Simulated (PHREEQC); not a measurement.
Predominance of Cu at 25 °C: total Cu 0.0006 mol/kgw, in an inert sodium salt; pH is set by adding NaOH or an inert acid, and the ionic strength runs from 0.0034 to 0.45 mol/kgw over the map. No CO2 enters from the air. The second axis is log10 of total S(6) in mol/kgw; Cu is present as Cu(2), under 0.21 atm of O2. The run lets Tenorite, Brochantite, Antlerite, Chalcanthite precipitate or redissolve, and no other solid.  Each point names the form that holds most of the Cu.

Model: ion-association model, wateq4f.dat, run in PHREEQC.

```
log total S(6) | pH from 2 to 12 in steps of 0.62
  -0.9 | bbbbbbccaaaaaaaaa
 -1.23 | bbbbbbccaaaaaaaaa
 -1.57 | bbbbbbccaaaaaaaaa
  -1.9 | bbbbbbccaaaaaaaaa
 -2.23 | bbbbbbcaaaaaaaaaa
 -2.57 | bbbbbbcaaaaaaaaaa
  -2.9 | bbbbbbcaaaaaaaaaa
 -3.23 | bbbbbbcaaaaaaaaaa
 -3.57 | bbbbbbaaaaaaaaaaa
  -3.9 | bbbbbbaaaaaaaaaaa
 -4.23 | bbbbbbaaaaaaaaaaa
 -4.57 | bbbbbbaaaaaaaaaaa
  -4.9 | bbbbbbaaaaaaaaaaa
```

Key: a = Tenorite (solid), b = Cu+2, c = Brochantite (solid).

Phases and species missing from the database can't appear, and slow reactions may keep a real system off this map.
